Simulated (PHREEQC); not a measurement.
Part of a PHREEQC output (ion-association model, phreeqc.dat) (species under 1e-09 mol/kgw left out):

```
Initial solution 1.

-----------------------------Solution composition------------------------------

	Elements           Molality       Moles

	Cl                3.960e-04   3.960e-04
	Cu(2)             3.300e-05   3.300e-05
	Fe(3)             1.100e-04   1.100e-04
	S(6)              3.200e-02   3.200e-02

----------------------------Description of solution----------------------------

                                       pH  =   1.489      Charge balance
                                       pe  =   4.000
    Specific Conductance (µS/cm,  61°C)  = 26121
                        Density (g/cm³)  =   0.98463
                               Volume (L)  =   1.01882
                        Activity of water  =   0.999
                 Ionic strength (mol/kgw)  =   4.451e-02
                       Mass of water (kg)  =   1.000e+00
                 Total alkalinity (eq/kg)  =  -6.422e-02
                       Temperature (°C)  =  61.00
                  Electrical balance (eq)  =   2.255e-17
 Percent error, 100*(Cat-|An|)/(Cat+|An|)  =   0.00
                               Iterations  =  15
                                  Total H  = 1.110764e+02
                                  Total O  = 5.563422e+01

----------------------------Distribution of species----------------------------

                                               Log       Log       Log    mole V
   Species          Molality    Activity  Molality  Activity     Gamma  cm³/mol

   H+              3.819e-02   3.246e-02    -1.418    -1.489    -0.071      0.00
   H2O             5.551e+01   9.988e-01     1.744    -0.001     0.000     18.33
Cl            3.960e-04
   Cl-             3.959e-04   3.210e-04    -3.402    -3.494    -0.091     18.26
   FeCl+2          6.361e-08   2.899e-08    -7.196    -7.538    -0.341     (0)
   CuCl+           6.013e-08   4.887e-08    -7.221    -7.311    -0.090     -5.24
Cu(2)         3.300e-05
   Cu+2            2.477e-05   1.174e-05    -4.606    -4.930    -0.324    -26.84
   CuSO4           8.174e-06   8.259e-06    -5.088    -5.083     0.004     16.04
   CuCl+           6.013e-08   4.887e-08    -7.221    -7.311    -0.090     -5.24
Fe(3)         1.100e-04
   FeSO4+          8.104e-05   6.659e-05    -4.091    -4.177    -0.085     (0)
   FeHSO4+2        1.546e-05   6.875e-06    -4.811    -5.163    -0.352     (0)
   Fe(SO4)2-       5.584e-06   4.560e-06    -5.253    -5.341    -0.088     (0)
   Fe+3            4.664e-06   1.081e-06    -5.331    -5.966    -0.635     (0)
   FeOH+2          3.121e-06   1.423e-06    -5.506    -5.847    -0.341     (0)
   FeCl+2          6.361e-08   2.899e-08    -7.196    -7.538    -0.341     (0)
   Fe(OH)2+        5.941e-08   4.901e-08    -7.226    -7.310    -0.084     (0)
S(6)          3.200e-02
   HSO4-           2.580e-02   2.107e-02    -1.588    -1.676    -0.088     41.62
   SO4-2           6.081e-03   2.761e-03    -2.216    -2.559    -0.343     16.92
   FeSO4+          8.104e-05   6.659e-05    -4.091    -4.177    -0.085     (0)
   FeHSO4+2        1.546e-05   6.875e-06    -4.811    -5.163    -0.352     (0)
   CuSO4           8.174e-06   8.259e-06    -5.088    -5.083     0.004     16.04
   Fe(SO4)2-       5.584e-06   4.560e-06    -5.253    -5.341    -0.088     (0)

------------------------------Saturation indices-------------------------------

  Phase               SI** log IAP   log K(334 K,   1 atm)

  Fe(OH)3(a)       -6.39     -1.50    4.89  Fe(OH)3
  Goethite          0.64     -1.50   -2.14  FeOOH
  H2(g)           -11.13    -14.27   -3.14  H2
  H2O(g)           -0.69     -0.00    0.69  H2O
  Hematite          3.44     -3.00   -6.44  Fe2O3
  O2(g)           -50.41    -53.48   -3.07  O2

**For a gas, SI = log10(fugacity). Fugacity = pressure * phi / 1 atm.
  For ideal gases, phi = 1.
```

**Question.** What share of the Fe does its main species hold, and what mean charge does dissolved Fe carry?

**Answer.** FeSO4+ holds 74 % of the Fe; over all its species the charge per Fe is 1.15.

Precipitation was switched off in this run. The solution is supersaturated, for example in Hematite (slow to form), Goethite (slow to form), so a real one may precipitate; this is no full list. Species that the database lacks are ignored. Away from 25 °C the constants follow the database's enthalpies or fits; those with neither stay at their 25 °C values. Rows of some solids may be left out of the saturation table. The pe isn't typed and stays at its default of 4, so the indices of metals, sulfur and redox gases mean little. Solids whose constants lack an enthalpy keep their 25 °C log K in the table.
